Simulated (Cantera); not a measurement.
## Equilibrium for carbothermic reduction: SiO2 + CO + N2 + CH4

Charge: 1 mol SiO2, 4.3 mol CO, 7.1 mol N2, a varied amount of CH4, equilibrated at 36.0 Pa.

These are equilibrium values from Cantera (NASA tables, ideal gas, pure condensed phases), not measurements of a reactor. Candidate condensed phases: C, C6H6, C7H8, C8H18, H2O, Si, SiC, SiO2, Si2N2O, Si3N4; 151 gas species. The tables hold silica as quartz up to 1696 K and as liquid above; real silica turns to tridymite and cristobalite and melts near 1996 K. The numbers say what is thermodynamically allowed, not how fast it happens.

### Question
Map the stable condensed phases over T = 1623, 1723, 1823, 1923, 2023, 2123, 2223, 2323, 2423, 2523, 2623 K and n(CH4) in mol = 0.57, 0.75, 1, 1.3, 1.8, 2.3, 3.1.

### Answer
```
T in K \ n(CH4) in mol
         0.57 0.75    1  1.3  1.8  2.3  3.1
   2623     A    A    A    A    A    A    A
   2523     A    A    A    A    A    A    B
   2423     A    A    A    A    A    A    B
   2323     A    A    A    A    A    A    B
   2223     A    A    A    A    A    A    B
   2123     A    A    A    A    A    C    B
   2023     A    A    A    A    D    D    C
   1923     A    A    A    D    D    D    C
   1823     E    A    A    D    D    D    C
   1723     E    E    A    D    D    D    C
   1623     E    E    A    D    D    D    C
```
A: gas only; B: C; C: C + SiC; D: SiC; E: SiO2.
